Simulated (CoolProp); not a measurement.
The fluid at 298.15 K and 0.174 MPa flows at 8.3 m/s in a round tube of 50 mm bore and 45 µm roughness, fully developed (64/Re and Nu = 3.66 if laminar; Colebrook and Gnielinski if turbulent). The same conditions are run with several fluids, on thermodynamics alone (safety and materials aside).

Computed with CoolProp (reference Helmholtz-energy equation of state of each fluid (R1234ze(E): Thol 2016; R410A: Lemmon 2003; dry air: Lemmon 2000; methane: Setzmann 1991; R407C: Lemmon 2003)). Blends and air are pseudo-pure fits.

```tsv
fluid	Reynolds number	Darcy friction factor	pressure drop (Pa/m)	heat-transfer coefficient (W/(m² K))	mass flow (kg/h)
R1234ze(E)	280000	0.0202	116	172	490
R410A	168000	0.0209	75.0	103	306
dry air	45700	0.0241	33.7	58.4	119
methane	41800	0.0244	19.0	71.8	66.3
R407C	211000	0.0206	88.2	125	365
```

Transport values come from each fluid's own correlations; those of R1234ze(E) are estimates that may be off by 10 % or more.
